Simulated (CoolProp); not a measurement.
A simple Rankine cycle with diethyl ether: condensing at 329.15 K, boiler at 0.736 MPa, turbine inlet 383.4 K, turbine efficiency 0.8, pump efficiency 0.7, no recuperator. Each further row changes one setting.

The numbers come from the reference Helmholtz-energy equation of state, Thol 2014 in CoolProp.

```csv
case,thermal efficiency (%),net work (kJ/kg),heat in (kJ/kg),turbine exit temperature (K),volume ratio over the turbine
as stated,8.7,36.5,421,353.5,…
turbine inlet 403.4 K,8.5,…,…,…,3.65
condensing temperature 321.15 K,…,43.7,440,348.6,…
boiler pressure 0.515 MPa,6.4,27.6,430,…,2.53
turbine efficiency 0.7,…,31.8,421,356.0,3.76
```

Question: Complete the blanks.

Answer: 
- as stated, volume ratio over the turbine: 3.73
- turbine inlet 403.4 K, net work (kJ/kg): 39.5
- turbine inlet 403.4 K, heat in (kJ/kg): 464
- turbine inlet 403.4 K, turbine exit temperature (K): 374.7
- condensing temperature 321.15 K, thermal efficiency (%): 9.9
- condensing temperature 321.15 K, volume ratio over the turbine: 4.77
- boiler pressure 0.515 MPa, turbine exit temperature (K): 363.2
- turbine efficiency 0.7, thermal efficiency (%): 7.5
